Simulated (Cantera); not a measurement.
A perfectly stirred reactor is fed with 5.03 % C2H4, 20.0 % O2, 75.0 % N2, equivalence ratio 0.75, at 0.987 atm; it is adiabatic with a 700 K inlet, and is followed from long to short residence time, starting on the burning branch (τ in s: 0.043, 0.019, 0.0081, 0.0035, 0.0015, 0.00066, 0.00028, 0.00012, 5.3e-05, 2.3e-05).

Model: GRI-Mech 3.0 (53 species, 325 reactions), integrated in Cantera. GRI-Mech 3.0 was tuned for natural gas; its chemistry of ethylene as a main component is partial and can be far from experiment.

Task: Predict: blow-out, bracketed by the residence times tried; x(C2H4) at τ = 43.0 ms; x(O2) at τ = 43.0 ms; x(C2H2) at τ = 43.0 ms; x(CH2) at τ = 43.0 ms; x(N2O) at τ = 43.0 ms; x(C2H4) at τ = 0.660 ms; x(O2) at τ = 0.660 ms; x(C2H2) at τ = 0.660 ms; x(CH2) at τ = 0.660 ms; x(N2O) at τ = 0.660 ms.

Result: 
```json
{
  "blow_out_bracketed_by_the_residence_times_tried": "burning at 23.0 µs, the shortest tried",
  "x(C2H4) at τ = 43.0 ms": "1.57e-6",
  "x(O2) at τ = 43.0 ms": "0.0492",
  "x(C2H2) at τ = 43.0 ms": "9.72e-7",
  "x(CH2) at τ = 43.0 ms": "7.08e-8",
  "x(N2O) at τ = 43.0 ms": "4.55e-7",
  "x(C2H4) at τ = 0.660 ms": "3.81e-5",
  "x(O2) at τ = 0.660 ms": "0.0575",
  "x(C2H2) at τ = 0.660 ms": "1.04e-5",
  "x(CH2) at τ = 0.660 ms": "1.77e-6",
  "x(N2O) at τ = 0.660 ms": "2.58e-7"
}
```
